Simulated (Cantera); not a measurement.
What does this Cantera script print?

```python
import numpy as np
import cantera as ct

gas_names = """
    F FO FO2 F2 F2O FS2F,fluorodisu H HF HNO HNO2 HNO3 HOF HO2 HSO3F H2 H2F2 H2O H2O2 H2S H2SO4 H3F3
    H4F4 H5F5 H6F6 H7F7 N NF NF2 NF3 NH NH2 NH3 NH2OH NO NO2 NO3 N2 N2H2 N2H4 N2O O OH O2 O3 S SF SF2
    SF3 SF4 SF5 SF6 SH SN SO SOF2 SO2 SO2F2 SO3 S2 S2F2,thiothiony S2O S8
""".split()
cond_names = """
    H2O(s) H2O(L) H2SO4(L) S(cr1) S(cr2) S(L)
""".split()


def load(file, names, dense=False):
    # The tables refer to 1 bar. Condensed volumes are neglected.
    table = {s.name: s for s in ct.Species.list_from_file(file)}
    out = []
    for n in names:
        d = dict(table[n].input_data)
        d["thermo"] = dict(d["thermo"], **{"reference-pressure": 1e5})
        if dense:
            d["equation-of-state"] = {"model": "constant-volume", "density": "1e6 g/cm^3"}
        out.append(ct.Species.from_dict(d))
    return out


gas = ct.Solution(thermo="ideal-gas", species=load("nasa_gas.yaml", gas_names))
cond = {s.name: ct.Solution(thermo="fixed-stoichiometry", species=[s], name=s.name)
        for s in load("nasa_condensed.yaml", cond_names, dense=True)}
atoms = {
    'NF3': {'N': 1, 'F': 3},
    'H2O': {'H': 2, 'O': 1},
    'H2': {'H': 2},
    'SO2': {'S': 1, 'O': 2},
}
top_T = {}  # K; cautious upper limits of use, not melting points


def equilibrate(T, P, feed):
    n = {}
    for name, mol in feed.items():
        for a, k in atoms[name].items():
            n[a] = n.get(a, 0.0) + k * mol
    gas.TPX = T, P, n
    mass = sum(n.values()) * gas.mean_molecular_weight
    gas.equilibrate("TP")
    valid = [c for c in cond.values() if c.min_temp <= T <= top_T.get(c.name, c.max_temp)]
    mix = ct.Mixture([(gas, mass / gas.mean_molecular_weight)] + [(c, 0.0) for c in valid])
    mix.T, mix.P = T, P
    mix.equilibrate("TP", solver="vcs", rtol=1e-11, max_steps=5000)
    return mix


results = []
feed = {'NF3': 1, 'H2O': 0.053, 'H2': 16, 'SO2': 0.12}  # mol
T = 1350  # K
P = 55  # Pa
mix = equilibrate(T, P, feed)
results.append((T, P, feed, dict(zip(mix.species_names, mix.species_moles))))
x = sorted(zip(gas.X, gas.species_names), reverse=True)
print(f"T = {T:g} K  P = {P:g} Pa  gas = {mix.phase_moles(0):.4g} mol")
print("   x: " + "  ".join(f"{s} {v:.3e}" for v, s in x if v > 1e-05))
print("   condensed (mol): " + ("  ".join(f"{mix.phase(i).name} {mix.phase_moles(i):.4g}"
      for i in range(1, mix.n_phases) if mix.phase_moles(i) > 1e-12) or "none"))
```

It prints:

```
T = 1350 K  P = 55 Pa  gas = 18.07 mol
   x: H2 7.843e-01  HF 1.660e-01  N2 2.767e-02  H2O 1.621e-02  H2S 4.555e-03  S2 9.247e-04  SH 2.251e-04  H 9.000e-05
   condensed (mol): none
```

Cantera equilibrium calculation (NASA polynomials, part measured and part estimated; ideal gas, pure solids and liquids).
